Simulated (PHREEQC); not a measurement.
A solution holds 1.9 mol/kgw MgSO4 and 0.00036 mol/kgw H4SiO4, at 50 °C. Closed to the air; pH follows from the charge balance.

All values are PHREEQC results (Pitzer model, pitzer.dat), not measurements.

Q: Give the saturation index SI = log(IAP/K) of Kieserite (MgSO4:H2O), SiO2(a) (SiO2), before anything precipitates. Which could form?

A: Kieserite -1.51; SiO2(a) -0.70. All of them are undersaturated. (pH 5.91.)

In brines, pH and single-ion activities rest on the MacInnes convention. At this temperature some constants are extrapolated from 25 °C, and those without enthalpy data are left unchanged.
